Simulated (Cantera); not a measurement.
An adiabatic, constant-pressure homogeneous reactor starts with 2.12 % C2H4, 20.6 % O2, 77.3 % N2, equivalence ratio 0.31, at 1400 K and 17.0 bar.

Computed with Cantera and GRI-Mech 3.0 (53 species, 325 reactions). GRI-Mech 3.0 was tuned for natural gas; its chemistry of ethylene as a main component is partial and can be far from experiment. The pressure lies above the range GRI-Mech 3.0 was tuned for (to about 10 atm).

Problem. Predict: time of steepest temperature rise; temperature at 10.0 s; equilibrium temperature; x(O2) at 10.0 s; x(OH) at 10.0 s; x(NO) at 10.0 s.

Solution. 
- time of steepest temperature rise: 26.5 µs
- temperature at 10.0 s: 2127 K
- equilibrium temperature: 2127 K
- x(O2) at 10.0 s: 0.137 (gas-phase equilibrium 0.137)
- x(OH) at 10.0 s: 0.00106 (gas-phase equilibrium 0.00106)
- x(NO) at 10.0 s: 0.00853 (gas-phase equilibrium 0.00853)
